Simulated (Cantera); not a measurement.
**Dilute partial oxidation**

An isothermal, constant-pressure homogeneous reactor starts with 1.96 % C2H6, 0.293 % O2, 97.8 % N2, at 1200 K and 750 Torr.

Cantera simulation using GRI-Mech 3.0 (53 species, 325 reactions); the numbers are that mechanism's predictions, not measurements. GRI-Mech 3.0 stops at C3 and has no aromatics, soot or wall deposition, so with more carbon than oxygen in the feed, carbon stays in small species such as C2H2 where larger ones or solid carbon would form.

```json
[
 {"t (s)": "1.00e-6", "x C2H6": "0.0196", "x O2": "0.00293", "x C2H2": "<1e-12", "x C2H": "<1e-12", "x NO": "<1e-12", "x HO2": "<1e-12", "x CH3": "3.88e-8"},
 {"t (s)": "4.27e-6", "x C2H6": "0.0196", "x O2": "0.00293", "x C2H2": "<1e-12", "x C2H": "<1e-12", "x NO": "<1e-12", "x HO2": "1.02e-11", "x CH3": "1.65e-7"},
 {"t (s)": "1.82e-5", "x C2H6": "0.0196", "x O2": "0.00293", "x C2H2": "<1e-12", "x C2H": "<1e-12", "x NO": "<1e-12", "x HO2": "6.35e-10", "x CH3": "6.85e-7"},
 {"t (s)": "7.77e-5", "x C2H6": "0.0195", "x O2": "0.00293", "x C2H2": "1.25e-12", "x C2H": "<1e-12", "x NO": "<1e-12", "x HO2": "4.11e-8", "x CH3": "2.63e-6"},
 {"t (s)": "0.000331", "x C2H6": "0.0195", "x O2": "0.00293", "x C2H2": "2.15e-9", "x C2H": "<1e-12", "x NO": "<1e-12", "x HO2": "1.65e-6", "x CH3": "7.01e-6"},
 {"t (s)": "0.00141", "x C2H6": "0.0187", "x O2": "0.00288", "x C2H2": "1.02e-6", "x C2H": "<1e-12", "x NO": "<1e-12", "x HO2": "8.48e-6", "x CH3": "1.22e-5"},
 {"t (s)": "0.00603", "x C2H6": "0.0132", "x O2": "0.00244", "x C2H2": "6.89e-5", "x C2H": "1.04e-11", "x NO": "1.62e-11", "x HO2": "7.26e-6", "x CH3": "1.85e-5"},
 {"t (s)": "0.0257", "x C2H6": "0.00143", "x O2": "0.000382", "x C2H2": "0.00189", "x C2H": "6.14e-11", "x NO": "1.74e-10", "x HO2": "5.44e-7", "x CH3": "1.28e-5"},
 {"t (s)": "0.110", "x C2H6": "0.000109", "x O2": "2.59e-5", "x C2H2": "0.00483", "x C2H": "2.09e-11", "x NO": "1.32e-10", "x HO2": "1.67e-8", "x CH3": "1.65e-6"},
 {"t (s)": "0.469", "x C2H6": "3.25e-5", "x O2": "2.08e-6", "x C2H2": "0.00713", "x C2H": "1.05e-11", "x NO": "1.21e-10", "x HO2": "6.91e-10", "x CH3": "5.45e-7"},
 {"t (s)": "2.00", "x C2H6": "2.03e-5", "x O2": "1.15e-8", "x C2H2": "0.00990", "x C2H": "1.00e-11", "x NO": "1.15e-10", "x HO2": "2.55e-12", "x CH3": "3.86e-7"}
]
```
x: mole fraction; the columns are a selection and need not sum to one.

Equilibrium at this temperature and pressure: C2H6 2.77e-6, O2 <1e-12, C2H2 0.00231, C2H <1e-12, NO <1e-12, HO2 <1e-12, CH3 2.27e-7 (gas phase only).
